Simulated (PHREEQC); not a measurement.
Na2CO3 is added in steps, without added water, to 1 kg of water holding 1.1 mmol/kgw KOH and 0.077 mmol/kgw Fe(NO3)3, at 20 °C. O2 is buffered at 0.21 atm. CO2 is held at log p = -3.4 (atm). Nothing may precipitate in this run.

Base run: PHREEQC, ion-association model, wateq4f.dat. Each further column changes one thing. The table gives Fe(OH)2+ (mol/kgw).

| Na2CO3 added (mol) | base | Debye-Hückel limiting law | database phreeqc.dat | all activity coefficients set to 1 | metal-ligand complexes left out |
|---|---|---|---|---|---|
| 0 | 5.16e-6 | 5.18e-6 | 5.15e-6 | ___ | 5.16e-6 |
| 0.0006563 | 2.01e-6 | 2.03e-6 | 2.01e-6 | ___ | 2.00e-6 |
| 0.001094 | 1.38e-6 | 1.40e-6 | 1.38e-6 | ___ | 1.38e-6 |
| 0.00175 | 9.21e-7 | 9.37e-7 | 9.20e-7 | ___ | 9.17e-7 |
| 0.002406 | 6.77e-7 | 6.92e-7 | 6.76e-7 | 5.70e-7 | 6.72e-7 |
| 0.002844 | 5.71e-7 | 5.86e-7 | 5.70e-7 | 4.74e-7 | 5.66e-7 |
| 0.0035 | 4.59e-7 | 4.74e-7 | 4.58e-7 | ___ | 4.53e-7 |

Problem. Complete the blanks.

Solution. 
- 0, all activity coefficients set to 1: 4.81e-6
- 0.0006563, all activity coefficients set to 1: 1.80e-6
- 0.001094, all activity coefficients set to 1: 1.22e-6
- 0.00175, all activity coefficients set to 1: 7.92e-7
- 0.0035, all activity coefficients set to 1: 3.74e-7

In at least one series the solution becomes supersaturated in solids that the run did not let form, among them Goethite. phreeqc.dat and wateq4f.dat share most of their constants, so their agreement is no independent check.
